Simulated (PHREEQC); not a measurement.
Predominance of Mn at 25 °C: total Mn 5e-05 mol/kgw, in an inert sodium salt; pH is set by adding NaOH or an inert acid, and the ionic strength runs from 0.10 to 0.24 mol/kgw over the map. No CO2 enters from the air. The second axis is pe, inside the stability field of water, with full redox equilibrium. The run lets Pyrochroite, Pyrolusite, Manganite, Hausmannite, Bixbyite precipitate or redissolve, and no other solid.  Each point names the form that holds most of the Mn.

All values are PHREEQC results (ion-association model, wateq4f.dat), not measurements.

Question: At pe = 10, how does the predominant form change with pH (grid from 1 to 10, step 1)?

Answer: Mn+2 at pH 1 to 6; Pyrolusite (solid) at pH 7 to 10.

Question: At pe = -6, how does the predominant form change with pH (grid from 8 to 13, step 1)?

Answer: Mn+2 at pH 8 to 10; Pyrochroite (solid) at pH 11 to 13.

Phases and species missing from the database can't appear, and slow reactions may keep a real system off this map.
